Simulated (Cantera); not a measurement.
What does this Cantera script print?

```python
import numpy as np
import cantera as ct

gas_names = [...]  # 109 gases of nasa_gas.yaml made of C, Cl, H, Si
cond_names = """
    C(gr) C6H6(L) C7H8(L) C8H18(L),n-octa Si(cr) Si(L) SiC(b)
""".split()


# ... load() reads the species with a 1 bar reference pressure and builds the phases ...
atoms = {
    'SiHCl3': {'Si': 1, 'H': 1, 'CL': 3},
    'C2H2': {'C': 2, 'H': 2},
    'H2': {'H': 2},
}
top_T = {'C(gr)': 4500, 'SiC(b)': 3050}  # K; cautious upper limits of use, not melting points


# ... equilibrate(T, P, feed) seeds the gas with the atoms and calls Mixture.equilibrate('TP', solver="vcs", rtol=1e-11, max_steps=5000) ...
results = []
feed = {'SiHCl3': 1, 'C2H2': 0.019, 'H2': 13}  # mol
for P in [100, 270, 720, 1900, 5200, 14000, 37000, 100000]:
    for T in [1973, 2023, 2073, 2123, 2173, 2223, 2273, 2323, 2373, 2423, 2473]:
        mix = equilibrate(T, P, feed)
        results.append((T, P, feed, dict(zip(mix.species_names, mix.species_moles))))

for T, P, feed, n in results:
    print(f"{T:7g} {P:10.4g}  " + (" + ".join(c for c in cond_names if n.get(c, 0) > 1e-12) or "gas only"))
```

It prints:

```
   1973        100  SiC(b)
   2023        100  SiC(b)
   2073        100  SiC(b)
   2123        100  gas only
   2173        100  gas only
   2223        100  gas only
   2273        100  gas only
   2323        100  gas only
   2373        100  gas only
   2423        100  gas only
   2473        100  gas only
   1973        270  Si(L) + SiC(b)
   2023        270  SiC(b)
   2073        270  SiC(b)
   2123        270  SiC(b)
   2173        270  gas only
   2223        270  gas only
   2273        270  gas only
   2323        270  gas only
   2373        270  gas only
   2423        270  gas only
   2473        270  gas only
   1973        720  Si(L) + SiC(b)
   2023        720  Si(L) + SiC(b)
   2073        720  Si(L) + SiC(b)
   2123        720  SiC(b)
   2173        720  SiC(b)
   2223        720  gas only
   2273        720  gas only
   2323        720  gas only
   2373        720  gas only
   2423        720  gas only
   2473        720  gas only
   1973       1900  Si(L) + SiC(b)
   2023       1900  Si(L) + SiC(b)
   2073       1900  Si(L) + SiC(b)
   2123       1900  Si(L) + SiC(b)
   2173       1900  Si(L) + SiC(b)
   2223       1900  SiC(b)
   2273       1900  gas only
   2323       1900  gas only
   2373       1900  gas only
   2423       1900  gas only
   2473       1900  gas only
   1973       5200  Si(L) + SiC(b)
   2023       5200  Si(L) + SiC(b)
   2073       5200  Si(L) + SiC(b)
   2123       5200  Si(L) + SiC(b)
   2173       5200  Si(L) + SiC(b)
   2223       5200  Si(L) + SiC(b)
   2273       5200  Si(L) + SiC(b)
   2323       5200  SiC(b)
   2373       5200  gas only
   2423       5200  gas only
   2473       5200  gas only
   1973    1.4e+04  Si(L) + SiC(b)
   2023    1.4e+04  Si(L) + SiC(b)
   2073    1.4e+04  Si(L) + SiC(b)
   2123    1.4e+04  Si(L) + SiC(b)
   2173    1.4e+04  Si(L) + SiC(b)
   2223    1.4e+04  Si(L) + SiC(b)
   2273    1.4e+04  Si(L) + SiC(b)
   2323    1.4e+04  Si(L) + SiC(b)
   2373    1.4e+04  Si(L) + SiC(b)
   2423    1.4e+04  Si(L)
   2473    1.4e+04  gas only
   1973    3.7e+04  Si(L) + SiC(b)
   2023    3.7e+04  Si(L) + SiC(b)
   2073    3.7e+04  Si(L) + SiC(b)
   2123    3.7e+04  Si(L) + SiC(b)
   2173    3.7e+04  Si(L) + SiC(b)
   2223    3.7e+04  Si(L) + SiC(b)
   2273    3.7e+04  Si(L) + SiC(b)
   2323    3.7e+04  Si(L) + SiC(b)
   2373    3.7e+04  Si(L) + SiC(b)
   2423    3.7e+04  Si(L) + SiC(b)
   2473    3.7e+04  Si(L) + SiC(b)
   1973      1e+05  Si(L) + SiC(b)
   2023      1e+05  Si(L) + SiC(b)
   2073      1e+05  Si(L) + SiC(b)
   2123      1e+05  Si(L) + SiC(b)
   2173      1e+05  Si(L) + SiC(b)
   2223      1e+05  Si(L) + SiC(b)
   2273      1e+05  Si(L) + SiC(b)
   2323      1e+05  Si(L) + SiC(b)
   2373      1e+05  Si(L) + SiC(b)
   2423      1e+05  Si(L) + SiC(b)
   2473      1e+05  Si(L) + SiC(b)
```

Equilibrium computed with Cantera from the NASA thermochemical tables; the gas is ideal and each condensed phase is pure. Mutual solubility and eutectic melting of coexisting phases are not modelled. The tables' values for SiCl3 are old estimates.
